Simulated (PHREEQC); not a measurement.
Solution (5.8 °C): 0.23 mol/kgw FeCl3 and 0.0015 mol/kgw MgSO4. Closed to the air; pH follows from the charge balance.

The numbers come from PHREEQC with the ion-association model, phreeqc.dat.

**Question.** Give the saturation index SI = log(IAP/K) of Goethite (FeOOH), Hematite (Fe2O3), before anything precipitates. Which could form?

**Answer.** Goethite +3.89; Hematite +9.69. Supersaturated: Goethite, Hematite. (pH 2.00.)

Ionic strength above about 0.7 mol/kgw puts this run outside the model's range. Constants without temperature data keep their 25 °C values here.
